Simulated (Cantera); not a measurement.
## Dilute partial oxidation

An isothermal, constant-pressure homogeneous reactor starts with C2H4 : O2 : N2 = 0.002 : 0.0025 : 1 (molar parts), at 1450 K and 2.00 bar.

Model: GRI-Mech 3.0 (53 species, 325 reactions), integrated in Cantera. GRI-Mech 3.0 was tuned for natural gas; its chemistry of ethylene as a main component is partial and can be far from experiment.

```csv
t (s),x C2H4,x O2,x N2O,x NO,x CH2
0.000100,0.00199,0.00249,<1e-12,<1e-12,2.41e-12
0.000228,0.00199,0.00249,9.67e-12,<1e-12,2.01e-10
0.000521,0.000991,0.00191,3.95e-9,2.61e-7,2.78e-6
0.00119,9.84e-5,0.000623,1.15e-8,1.57e-6,1.28e-6
0.00271,3.01e-5,0.000298,1.52e-8,1.54e-6,2.68e-7
0.00620,1.71e-5,0.000179,1.53e-8,1.28e-6,8.04e-8
0.0141,1.04e-5,0.000106,1.22e-8,1.04e-6,2.84e-8
0.0323,5.95e-6,5.84e-5,6.87e-9,8.38e-7,1.01e-8
0.0737,3.09e-6,2.91e-5,2.32e-9,6.98e-7,3.38e-9
0.168,1.59e-6,1.28e-5,5.04e-10,6.10e-7,1.04e-9
0.384,1.02e-6,4.50e-6,1.54e-10,5.55e-7,3.22e-10
0.876,8.74e-7,8.95e-7,8.09e-11,5.10e-7,1.30e-10
2.00,8.61e-7,3.65e-8,5.98e-11,4.53e-7,9.11e-11
```
x: mole fraction; the columns are a selection and need not sum to one.

Equilibrium at this temperature and pressure: C2H4 <1e-12, O2 <1e-12, N2O <1e-12, NO 3.24e-10, CH2 <1e-12 (gas phase only).
